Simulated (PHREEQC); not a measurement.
PHREEQC input (ion-association model, phreeqc.dat):

```
SOLUTION 1
  temp 25
  units mol/kgw
  pH 7 charge
  F 0.039
  Na 0.039
  S(6) 0.00042
  C(4) 1 CO2(g) -1
END
```

Output:

```
Initial solution 1.

-----------------------------Solution composition------------------------------

	Elements           Molality       Moles

	C(4)              3.475e-03   3.475e-03  Equilibrium with CO2(g)
	F                 3.900e-02   3.900e-02
	Na                3.900e-02   3.900e-02
	S(6)              4.200e-04   4.200e-04

----------------------------Description of solution----------------------------

                                       pH  =   4.756      Charge balance
                                       pe  =   4.000
    Specific Conductance (µS/cm,  25°C)  = 3559
                        Density (g/cm³)  =   0.99882
                               Volume (L)  =   1.00302
                        Activity of water  =   0.999
                 Ionic strength (mol/kgw)  =   3.880e-02
                       Mass of water (kg)  =   1.000e+00
                 Total alkalinity (eq/kg)  =  -8.400e-04
                       Total CO2 (mol/kg)  =   3.475e-03
                       Temperature (°C)  =  25.00
                  Electrical balance (eq)  =  -1.642e-14
 Percent error, 100*(Cat-|An|)/(Cat+|An|)  =  -0.00
                               Iterations  =  11
                                  Total H  = 1.110135e+02
                                  Total O  = 5.551495e+01

----------------------------Distribution of species----------------------------

                                               Log       Log       Log    mole V
   Species          Molality    Activity  Molality  Activity     Gamma  cm³/mol

   H+              2.030e-05   1.754e-05    -4.692    -4.756    -0.063      0.00
   OH-             6.959e-10   5.763e-10    -9.157    -9.239    -0.082     -3.91
   H2O             5.551e+01   9.986e-01     1.744    -0.001     0.000     18.07
C(4)          3.475e-03
   CO2             3.371e-03   3.401e-03    -2.472    -2.468     0.004     34.43
   HCO3-           1.022e-04   8.612e-05    -3.990    -4.065    -0.074     24.93
   NaHCO3          1.546e-06   1.560e-06    -5.811    -5.807     0.004      1.80
   (CO2)2          2.104e-07   2.123e-07    -6.677    -6.673     0.004     68.87
   CO3-2           4.571e-10   2.303e-10    -9.340    -9.638    -0.298     -4.63
   NaCO3-          1.653e-10   1.381e-10    -9.782    -9.860    -0.078     -0.70
F             3.900e-02
   F-              3.739e-02   3.097e-02    -1.427    -1.509    -0.082     -1.16
   HF              8.073e-04   8.145e-04    -3.093    -3.089     0.004     12.50
   NaF             5.688e-04   5.739e-04    -3.245    -3.241     0.004      7.26
   HF2-            1.158e-04   9.677e-05    -3.936    -4.014    -0.078     22.22
H(0)          4.317e-21
   H2              2.158e-21   2.178e-21   -20.666   -20.662     0.004     28.61
Na            3.900e-02
   Na+             3.839e-02   3.221e-02    -1.416    -1.492    -0.076     -1.25
   NaF             5.688e-04   5.739e-04    -3.245    -3.241     0.004      7.26
   NaSO4-          3.637e-05   3.064e-05    -4.439    -4.514    -0.074     15.20
   NaHCO3          1.546e-06   1.560e-06    -5.811    -5.807     0.004      1.80
   NaCO3-          1.653e-10   1.381e-10    -9.782    -9.860    -0.078     -0.70
   NaOH            1.840e-21   1.856e-21   -20.735   -20.731     0.004     (0)
O(0)          0.000e+00
   O2              0.000e+00   0.000e+00   -51.061   -51.057     0.004     30.40
S(6)          4.200e-04
   SO4-2           3.832e-04   1.898e-04    -3.417    -3.722    -0.305     15.14
   NaSO4-          3.637e-05   3.064e-05    -4.439    -4.514    -0.074     15.20
   HSO4-           3.873e-07   3.237e-07    -6.412    -6.490    -0.078     40.43

------------------------------Saturation indices-------------------------------

  Phase               SI** log IAP   log K(298 K,   1 atm)

  CO2(g)           -1.00     -2.47   -1.47  CO2	 Pressure   0.1 atm, phi 0.999
  H2(g)           -17.56    -20.66   -3.10  H2
  H2O(g)           -1.50     -0.00    1.50  H2O
  O2(g)           -48.16    -51.06   -2.89  O2

**For a gas, SI = log10(fugacity). Fugacity = pressure * phi / 1 atm.
  For ideal gases, phi = 1.
```

Precipitation was switched off in this run. Complexes and solids missing from the database can't appear. Rows of some solids may be left out of the saturation table. The pe isn't typed and stays at its default of 4, so the indices of metals, sulfur and redox gases mean little.
